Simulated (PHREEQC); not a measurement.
Consider water at 3.7 °C with 0.011 mol/kgw Pb(NO3)2, 0.00028 mol/kgw NaNO3 and 3.2e-05 mol/kgw Na2SO4. Closed to the air; pH follows from the charge balance.

Equilibrium calculation in PHREEQC: ion-association model, wateq4f.dat.

Give the saturation index SI = log(IAP/K) of Larnakite (PbO:PbSO4), Pb(OH)2 (Pb(OH)2), before anything precipitates. Which could form?

Larnakite +0.01; Pb(OH)2 -1.39. Supersaturated: Larnakite. (pH 4.93.)

Away from 25 °C the constants follow the database's enthalpies or fits; those with neither stay at their 25 °C values.
